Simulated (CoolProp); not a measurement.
The fluid at 386.73 K and 0.105 MPa is throttled through a valve to 0.0676 MPa with no heat exchange. The same conditions are run with several fluids, on thermodynamics alone (safety and materials aside).

Model: reference Helmholtz-energy equation of state of each fluid (CH2F2 (R32): Tillner-Roth 1997; R134a: Tillner-Roth 1994; n-perfluorohexane: Gao 2022; 1-butene: Lemmon 2005; hydrogen sulfide: Lemmon 2006), in CoolProp.

| fluid | temperature change (K) | final density (kg/m³) |
|---|---|---|
| CH2F2 (R32) | -0.4 | 1.10 |
| R134a | -0.3 | 2.16 |
| n-perfluorohexane | -0.5 | 7.29 |
| 1-butene | -0.4 | 1.19 |
| hydrogen sulfide | -0.4 | 0.719 |
